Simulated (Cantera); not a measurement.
Charge: 1 mol C2H4, a varied amount of O2, 6.8 mol N2, held at 548.15 K and 620000 Pa.

Equilibrium computed with Cantera from the NASA thermochemical tables; the gas is ideal and each condensed phase is pure. Candidate condensed phases: C, C6H6, C7H8, C8H18, H2O; 136 gas species. Rates play no part.

**Question.** What share of the C ends up in condensed phases as a function of n(O2) (mol), at 0.019, 0.029, 0.043, 0.063, 0.094, 0.14, 0.21, 0.31, 0.46, 0.68?

**Answer.** 
| n(O2) (mol) | C condensed (%) | as |
|---|---|---|
| 0.019 | 52.3 | C(graphite) |
| 0.029 | 52.8 | C(graphite) |
| 0.043 | 53.4 | C(graphite) |
| 0.063 | 54.3 | C(graphite) |
| 0.094 | 55.7 | C(graphite) |
| 0.14 | 57.5 | C(graphite) |
| 0.21 | 59.9 | C(graphite) |
| 0.31 | 62.5 | C(graphite) |
| 0.46 | 65.0 | C(graphite) |
| 0.68 | 65.5 | C(graphite) |
